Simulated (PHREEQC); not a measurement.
PHREEQC input (ion-association model, phreeqc.dat):

```
SOLUTION 1
  temp 45
  units mol/kgw
  pH 7 charge
  S(6) 0.011
  Cl 0.48
  Li 0.27
END
```

Output:

```
Initial solution 1.

-----------------------------Solution composition------------------------------

	Elements           Molality       Moles

	Cl                4.800e-01   4.800e-01
	Li                2.700e-01   2.700e-01
	S(6)              1.100e-02   1.100e-02

----------------------------Description of solution----------------------------

                                       pH  =   0.772      Charge balance
                                       pe  =   4.000
    Specific Conductance (µS/cm,  45°C)  = 131955
                        Density (g/cm³)  =   1.00105
                               Volume (L)  =   1.01911
                        Activity of water  =   0.983
                 Ionic strength (mol/kgw)  =   4.936e-01
                       Mass of water (kg)  =   1.000e+00
                 Total alkalinity (eq/kg)  =  -2.320e-01
                       Temperature (°C)  =  45.00
                  Electrical balance (eq)  =  -4.492e-11
 Percent error, 100*(Cat-|An|)/(Cat+|An|)  =  -0.00
                               Iterations  =   8
                                  Total H  = 1.112444e+02
                                  Total O  = 5.555022e+01

----------------------------Distribution of species----------------------------

                                               Log       Log       Log    mole V
   Species          Molality    Activity  Molality  Activity     Gamma  cm³/mol

   H+              2.226e-01   1.689e-01    -0.652    -0.772    -0.120      0.00
   OH-             3.764e-13   2.349e-13   -12.424   -12.629    -0.205     -2.47
   H2O             5.551e+01   9.833e-01     1.744    -0.007     0.000     18.19
Cl            4.800e-01
   Cl-             4.800e-01   3.078e-01    -0.319    -0.512    -0.193     18.99
H(0)          2.991e-13
   H2              1.495e-13   1.675e-13   -12.825   -12.776     0.049     28.59
Li            2.700e-01
   Li+             2.697e-01   1.887e-01    -0.569    -0.724    -0.155     -1.17
   LiSO4-          3.164e-04   2.131e-04    -3.500    -3.671    -0.172     (0)
O(0)          0.000e+00
   O2              0.000e+00   0.000e+00   -60.843   -60.794     0.049     31.67
S(6)          1.100e-02
   HSO4-           9.368e-03   6.786e-03    -2.028    -2.168    -0.140     41.85
   SO4-2           1.316e-03   2.586e-04    -2.881    -3.587    -0.707     19.02
   LiSO4-          3.164e-04   2.131e-04    -3.500    -3.671    -0.172     (0)

------------------------------Saturation indices-------------------------------

  Phase               SI** log IAP   log K(318 K,   1 atm)

  H2(g)            -9.64    -12.78   -3.13  H2
  H2O(g)           -1.03     -0.01    1.03  H2O
  O2(g)           -57.79    -60.79   -3.01  O2

**For a gas, SI = log10(fugacity). Fugacity = pressure * phi / 1 atm.
  For ideal gases, phi = 1.
```

No solid was allowed to form. Away from 25 °C the constants follow the database's enthalpies or fits; those with neither stay at their 25 °C values. Rows of some solids may be left out of the saturation table. The pe isn't typed and stays at its default of 4, so the indices of metals, sulfur and redox gases mean little. Solids whose constants lack an enthalpy keep their 25 °C log K in the table.
